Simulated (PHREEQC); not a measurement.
0.14 mol of Pyrite (FeS2) reacts with 1 kg of water at 25 °C by the database's rate law, with log area -0.3 (m² per mol), exponents 0.67, 0.5 (O2) and -0.11 (H+). Oxygen alone is held at its pressure in air (log pO2 = -0.68). The system is closed to CO2. Only these solids could form: Fe(OH)3(a).

The numbers come from PHREEQC with the ion-association model, phreeqc.dat.

| time (s) | pH | dissolved Fe (mol/kgw) | dissolved S (mol/kgw) | Fe(OH)3(a) (mol) |
|---|---|---|---|---|
| 6000 | 6.11 | 1.53e-7 | 4.52e-7 | 7.36e-8 |
| 9510 | 5.93 | 2.20e-7 | 6.88e-7 | 1.25e-7 |
| 15100 | [?] | 3.22e-7 | 1.05e-6 | 2.02e-7 |
| 23900 | 5.57 | 4.78e-7 | 1.59e-6 | 3.17e-7 |
| 37900 | 5.39 | 7.17e-7 | 2.42e-6 | 4.91e-7 |
| 60000 | 5.21 | 1.08e-6 | 3.66e-6 | 7.51e-7 |
| 95100 | 5.03 | 1.64e-6 | 5.55e-6 | 1.14e-6 |
| 239000 | 4.67 | 3.83e-6 | 1.28e-5 | 2.56e-6 |
| 379000 | 4.50 | 5.92e-6 | 1.94e-5 | 3.77e-6 |
| 600000 | 4.32 | [?] | 2.94e-5 | 5.44e-6 |
| 951000 | [?] | 1.46e-5 | 4.45e-5 | 7.67e-6 |
| 1510000 | 3.98 | 2.35e-5 | 6.77e-5 | 1.04e-5 |
| 2390000 | 3.83 | 3.82e-5 | 0.000103 | 1.32e-5 |
| 3790000 | 3.67 | [?] | 0.000156 | 1.49e-5 |
| 6000000 | 3.53 | 0.000106 | 0.000237 | 1.31e-5 |

**Question.** Complete the blanks.

**Answer.** 
- 15100, pH: 5.75
- 600000, dissolved Fe (mol/kgw): 9.24e-6
- 951000, pH: 4.15
- 3790000, dissolved Fe (mol/kgw): 6.32e-5

Species that the database lacks are ignored.
